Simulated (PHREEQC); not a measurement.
Make-up at 20 °C: 0.0032 mol/kgw ZnSO4 and 9.1e-05 mol/kgw FeSO4. Closed to the air; pH follows from the charge balance.

Model: ion-association model, wateq4f.dat, run in PHREEQC.

Give the saturation index SI = log(IAP/K) of Zn(OH)2-a (Zn(OH)2), Zincite(c) (ZnO), Goslarite (ZnSO4:7H2O), Melanterite (FeSO4:7H2O), Zn(OH)2-e (Zn(OH)2), before anything precipitates. Which could form?

Zn(OH)2-a -3.28; Zincite(c) -2.25; Goslarite -3.53; Melanterite -4.78; Zn(OH)2-e -2.33. All of them are undersaturated. (pH 5.97.)
